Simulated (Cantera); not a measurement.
**Equilibrium for silicon carbide growth: SiH2Cl2 + C2H4 + H2**

Charge: 1 mol SiH2Cl2, a varied amount of C2H4, 75 mol H2, held at 12.0 mbar.

Cantera equilibrium calculation (NASA polynomials, part measured and part estimated; ideal gas, pure solids and liquids). Candidate condensed phases: C, C6H6, C7H8, C8H18, Si, SiC; 109 gas species. Mutual solubility and eutectic melting of coexisting phases are not modelled. The tables' values for SiCl3 are old estimates. Equilibrium is a limit: real reactors are often held back by kinetics, nucleation or transport.

Stable condensed phases:

```
T in °C \ n(C2H4) in mol
         0.14 0.25 0.36 0.46 0.57 0.68 0.79  0.9    1  1.1  1.2  1.3
   2000     A    A    B    C    C    C    C    C    C    C    C    C
   1950     B    B    B    B    C    C    C    C    C    C    C    C
   1900     B    B    B    B    C    C    C    C    C    C    C    C
   1850     B    B    B    B    C    C    C    C    C    C    C    C
   1800     B    B    B    B    C    C    C    C    C    C    C    C
   1750     D    B    B    B    C    C    C    C    C    C    C    C
   1700     D    D    B    B    C    C    C    C    C    C    C    C
   1650     D    D    D    B    C    C    C    C    C    C    C    C
   1600     D    D    D    B    C    C    C    C    C    C    C    C
   1550     D    D    D    B    C    C    C    C    C    C    C    C
   1500     D    D    D    B    C    C    C    C    C    C    C    C
   1450     D    D    D    B    C    C    C    C    C    C    C    C
```

A: gas only; B: SiC; C: C + SiC; D: Si + SiC.
